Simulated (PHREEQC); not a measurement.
Predominance of As at 25 °C: total As 0.0001 mol/kgw, in an inert sodium salt; pH is set by adding NaOH or an inert acid, and the ionic strength runs from 0.0013 to 0.14 mol/kgw over the map. No CO2 enters from the air. The second axis is pe, inside the stability field of water, with full redox equilibrium. The run lets Arsenolite, As_native precipitate or redissolve, and no other solid.  Each point names the form that holds most of the As.

Computed with PHREEQC (ion-association model, wateq4f.dat).

Problem. Which form predominates at each of these points? (1) pH 1, pe 13 (Eh 0.77 V); (2) pH 13, pe -2 (Eh -0.12 V); (3) pH 1, pe 6 (Eh 0.35 V).

Solution. (1) H3AsO4 (aq); (2) AsO4-3; (3) H3AsO3 (aq).

Phases and species missing from the database can't appear, and slow reactions may keep a real system off this map.
